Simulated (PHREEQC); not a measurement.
A made-up water analysis in mg/L, 31 °C, pH 2.92, pe 9.3:

```tsv
constituent	mg/L
Na	2810
K	6.21
Ca	8.81
Mg	265
Cl	1010
S(6) as SO4	6050
Zn	125
Fe(3)	257
Cu(2)	129
Sr	4.58
```

Valence states are taken as typed.

All values are PHREEQC results (ion-association model, phreeqc.dat), not measurements.

Q: Give the saturation index SI = log(IAP/K) of Celestite (SrSO4), Jarosite-K (KFe3(SO4)2(OH)6), Hematite (Fe2O3), before anything precipitates. Which could form?

A: Celestite -0.24; Jarosite-K +4.92; Hematite +12.33. Supersaturated: Jarosite-K, Hematite. (pH 2.92.)
